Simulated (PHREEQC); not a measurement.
PHREEQC input (ion-association model, phreeqc.dat):

```
SOLUTION 1
  temp 25
  units mmol/kgw
  pH 7 charge
  S(6) 0.97
  Na 1.94
END
USE solution 1
INCREMENTAL_REACTIONS true
KINETICS 1
  Pyrite
    -m0 0.013
    -parms 1.8 0.67 0.5 -0.11
  -steps 3000 1750 2790 4360 7000 11100 17500 27900 43600 70000 111000 175000 279000 436000 700000 1.11e+06
  -cvode true
EQUILIBRIUM_PHASES 1
  O2(g) -0.68 10
SELECTED_OUTPUT 1
  -reset false
  -pH true
  -pe true
  -ionic_strength true
  -water true
  -kinetic_reactants Pyrite
  -totals Fe Na S Fe(2) Fe(3) S(-2) S(6)
  -molalities H+ Na+ Fe+2 SO4-2 OH- O2 HSO4- S-2 HS- H2S
    NaOH NaSO4- FeOH+ Fe(OH)3- FeSO4 FeHSO4+ Fe(HS)2 Fe(HS)3- Fe+3 FeOH+2
    Fe(OH)2+ Fe(OH)3 Fe(OH)4- Fe(OH)2 Fe2(OH)2+4 Fe3(OH)4+5 FeSO4+ FeHSO4+2 Fe(SO4)2-
  -saturation_indices Pyrite Fe(OH)3(a)
PRINT
  -reset false
END
```

Selected output (columns that matter, 16 of 16 rows; time (s) added in front):

```
time (s)	pH	mu	Fe	S	m_H+	m_Na+	m_SO4-2	m_OH-	m_HSO4-	m_Fe+3	si_Pyrite	si_Fe(OH)3(a)	k_Pyrite	dk_Pyrite
3000	5.514	0.0029016	1.1468e-06	0.00097229	3.2339e-06	0.0019326	0.00096465	3.5081e-09	2.4139e-07	7.3844e-12	-233.7	0.3059	0.012999	-1.1468e-06
4750	5.3361	0.0029049	1.7387e-06	0.00097348	4.8706e-06	0.0019326	0.00096571	2.3294e-09	3.6392e-07	2.5588e-11	-232.98	0.3119	0.012998	-5.919e-07
7540	5.1571	0.00291	2.6417e-06	0.00097528	7.3559e-06	0.0019326	0.00096732	1.5425e-09	5.5042e-07	8.872e-11	-232.26	0.3147	0.012997	-9.0298e-07
11900	4.9805	0.0029176	3.9922e-06	0.00097798	1.1046e-05	0.0019326	0.00096972	1.0273e-09	8.284e-07	3.0043e-10	-231.55	0.3145	0.012996	-1.3505e-06
18900	4.8022	0.0029293	6.0669e-06	0.00098213	1.6655e-05	0.0019325	0.00097342	6.8148e-10	1.2533e-06	1.0231e-09	-230.84	0.3114	0.012994	-2.0747e-06
30000	4.6255	0.0029472	9.213e-06	0.00098843	2.5026e-05	0.0019325	0.00097902	4.5369e-10	1.8928e-06	3.4223e-09	-230.13	0.3049	0.012991	-3.1461e-06
47500	4.4515	0.0029744	1.396e-05	0.00099792	3.7363e-05	0.0019324	0.00098746	3.0403e-10	2.8475e-06	1.1128e-08	-229.44	0.2943	0.012986	-4.7471e-06
75400	4.2794	0.0030162	2.1201e-05	0.0010124	5.5553e-05	0.0019324	0.0010003	2.0463e-10	4.2825e-06	3.5306e-08	-228.76	0.2781	0.012979	-7.2405e-06
119000	4.1131	0.0030792	3.204e-05	0.0010341	8.1518e-05	0.0019322	0.0010193	1.396e-10	6.3898e-06	1.0606e-07	-228.1	0.2548	0.012968	-1.0839e-05
189000	3.9494	0.0031762	4.8711e-05	0.0010674	0.00011892	0.001932	0.0010481	9.5849e-11	9.5536e-06	3.066e-07	-227.46	0.2219	0.012951	-1.6671e-05
300000	3.7919	0.0033222	7.406e-05	0.0011181	0.00017108	0.0019318	0.0010906	6.6791e-11	1.4231e-05	8.2877e-07	-226.84	0.1771	0.012926	-2.5349e-05
475000	3.6422	0.0035369	0.00011243	0.0011949	0.00024189	0.0019314	0.001152	4.7401e-11	2.1109e-05	2.0659e-06	-226.26	0.1184	0.012888	-3.8368e-05
754000	3.4988	0.0038498	0.00017121	0.0013124	0.00033725	0.0019308	0.00124	3.4162e-11	3.1376e-05	4.7641e-06	-225.71	0.0426	0.012829	-5.8779e-05
1.19e+06	3.3638	0.0042867	0.00025953	0.0014891	0.00046148	0.0019301	0.0013615	2.5124e-11	4.6547e-05	1e-05	-225.19	-0.0514	0.01274	-8.8321e-05
1.89e+06	3.2325	0.0049006	0.00039577	0.0017616	0.00062676	0.001929	0.001531	1.8653e-11	6.992e-05	1.9526e-05	-224.7	-0.1693	0.012604	-0.00013624
3e+06	3.1049	0.0057384	0.00060282	0.0021757	0.00084461	0.0019276	0.0017616	1.3985e-11	0.00010621	3.5245e-05	-224.23	-0.3134	0.012397	-0.00020705
```

Along this series the solution becomes supersaturated in solids that the run did not let form, among them Fe(OH)3(a). Species that the database lacks are ignored.
